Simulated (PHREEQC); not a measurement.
Part of a PHREEQC output (ion-association model, wateq4f.dat) (species under 1e-09 mol/kgw left out):

```
Initial solution 1.

-----------------------------Solution composition------------------------------

	Elements           Molality       Moles

	As(5)             9.000e-02   9.000e-02
	Cl                2.220e-02   2.220e-02
	Fe(3)             7.400e-03   7.400e-03
	Na                1.660e-03   1.660e-03
	S(6)              8.300e-04   8.300e-04

----------------------------Description of solution----------------------------

                                       pH  =   1.700      Charge balance
                                       pe  =   4.000
                        Activity of water  =   0.998
                 Ionic strength (mol/kgw)  =   6.200e-02
                       Mass of water (kg)  =   1.000e+00
                 Total alkalinity (eq/kg)  =  -1.048e-01
                       Temperature (°C)  =  15.00
                  Electrical balance (eq)  =  -5.394e-18
 Percent error, 100*(Cat-|An|)/(Cat+|An|)  =  -0.00
                               Iterations  =  18
                                  Total H  = 1.112836e+02
                                  Total O  = 5.587010e+01

----------------------------Distribution of species----------------------------

                                               Log       Log       Log    mole V
   Species          Molality    Activity  Molality  Activity     Gamma  cm³/mol

   H+              2.357e-02   1.997e-02    -1.628    -1.700    -0.072      0.00
   H2O             5.551e+01   9.976e-01     1.744    -0.001     0.000     18.03
As(5)         9.000e-02
   H3AsO4          6.685e-02   6.781e-02    -1.175    -1.169     0.006     (0)
   H2AsO4-         2.315e-02   1.879e-02    -1.635    -1.726    -0.091     (0)
   HAsO4-2         1.435e-07   6.224e-08    -6.843    -7.206    -0.363     (0)
Cl            2.220e-02
   Cl-             2.112e-02   1.692e-02    -1.675    -1.772    -0.096     (0)
   FeCl+2          9.692e-04   4.278e-04    -3.014    -3.369    -0.355     (0)
   FeCl2+          5.531e-05   4.489e-05    -4.257    -4.348    -0.091     (0)
   FeCl3           7.487e-08   7.595e-08    -7.126    -7.119     0.006     (0)
Fe(3)         7.400e-03
   Fe+3            5.179e-03   1.162e-03    -2.286    -2.935    -0.649     (0)
   FeCl+2          9.692e-04   4.278e-04    -3.014    -3.369    -0.355     (0)
   FeSO4+          5.745e-04   4.683e-04    -3.241    -3.329    -0.089     (0)
   FeOH+2          4.619e-04   2.039e-04    -3.335    -3.691    -0.355     (0)
   FeHSO4+2        5.889e-05   2.555e-05    -4.230    -4.593    -0.363     (0)
   FeCl2+          5.531e-05   4.489e-05    -4.257    -4.348    -0.091     (0)
   Fe2(OH)2+4      4.847e-05   1.716e-06    -4.315    -5.766    -1.451     (0)
   Fe(OH)2+        2.782e-06   2.278e-06    -5.556    -5.642    -0.087     (0)
   Fe(SO4)2-       5.602e-07   4.546e-07    -6.252    -6.342    -0.091     (0)
   Fe3(OH)4+5      3.926e-07   2.122e-09    -6.406    -8.673    -2.267     (0)
   FeCl3           7.487e-08   7.595e-08    -7.126    -7.119     0.006     (0)
Na            1.660e-03
   Na+             1.660e-03   1.350e-03    -2.780    -2.870    -0.090     (0)
   NaSO4-          3.576e-07   2.928e-07    -6.447    -6.533    -0.087     (0)
S(6)          8.300e-04
   FeSO4+          5.745e-04   4.683e-04    -3.241    -3.329    -0.089     (0)
   SO4-2           1.053e-04   4.620e-05    -3.978    -4.335    -0.358     (0)
   HSO4-           8.984e-05   7.278e-05    -4.047    -4.138    -0.091     (0)
   FeHSO4+2        5.889e-05   2.555e-05    -4.230    -4.593    -0.363     (0)
   Fe(SO4)2-       5.602e-07   4.546e-07    -6.252    -6.342    -0.091     (0)
   NaSO4-          3.576e-07   2.928e-07    -6.447    -6.533    -0.087     (0)

------------------------------Saturation indices-------------------------------

  Phase               SI** log IAP   log K(288 K,   1 atm)

  As2O5(cr)       -10.75     -2.33    8.42  As2O5
  Fe(OH)2.7Cl.3     4.16      1.12   -3.04  Fe(OH)2.7Cl0.3
  Fe(OH)3(a)       -2.73      2.16    4.89  Fe(OH)3
  Goethite          2.79      2.16   -0.63  FeOOH
  H2(g)           -11.40    -14.50   -3.11  H2
  H2O(g)           -1.78     -0.00    1.78  H2O
  Halite           -6.20     -4.64    1.56  NaCl
  Hematite          7.55      4.33   -3.22  Fe2O3
  Jarosite-Na      -5.79    -10.15   -4.36  NaFe3(SO4)2(OH)6
  JarositeH        -5.00     -8.98   -3.99  (H3O)Fe3(SO4)2(OH)6
  Maghemite        -2.06      4.33    6.39  Fe2O3
  Mirabilite       -8.49    -10.09   -1.60  Na2SO4:10H2O
  O2(g)           -63.90    -66.71   -2.81  O2
  Scorodite         0.05    -20.20  -20.25  FeAsO4:2H2O
  Thenardite       -9.91    -10.07   -0.16  Na2SO4

**For a gas, SI = log10(fugacity). Fugacity = pressure * phi / 1 atm.
  For ideal gases, phi = 1.
```

**Question.** What share of the Fe does its main species hold, and what mean charge does dissolved Fe carry?

**Answer.** Fe+3 holds 70 % of the Fe; over all its species the charge per Fe is 2.61.

This is a speciation only: nothing precipitates in the calculation. Saturation is exceeded, for instance for Hematite (slow to form), Goethite (slow to form); the values hold only as long as no solid forms. The database's scorodite may be far more soluble than the real mineral, and it has no iron arsenate complexes; the constant wasn't checked at its source. Rows of some solids may be left out of the saturation table. The pe isn't typed and stays at its default of 4, so the indices of metals, sulfur and redox gases mean little. Solids whose constants lack an enthalpy keep their 25 °C log K in the table.
